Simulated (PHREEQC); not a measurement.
**Reverse-osmosis permeate (model solution)**

Model water analysis in mg/L, 25 °C, pH 6.42, pe -1.9:

```tsv
constituent	mg/L
Na	1.57
K	0.735
Ca	2.42
Mg	0.592
Cl	2.33
S(6) as SO4	0.771
Alkalinity as HCO3	10.8
Ba	0.00456
Sr	0.281
Zn	0.00643
Br	0.011
Fe(2)	0.0185
```

Cl is adjusted to close the charge balance.
Valence states are taken as typed.

The numbers come from PHREEQC with the ion-association model, phreeqc.dat.

Give the saturation index SI = log(IAP/K) of Zn(OH)2(e) (Zn(OH)2), Siderite (FeCO3), Celestite (SrSO4), before anything precipitates. Which could form?

Zn(OH)2(e) -5.72; Siderite -3.31; Celestite -4.01. All of them are undersaturated. (pH 6.42.)

A positive SI says that a solid can form, not how fast.
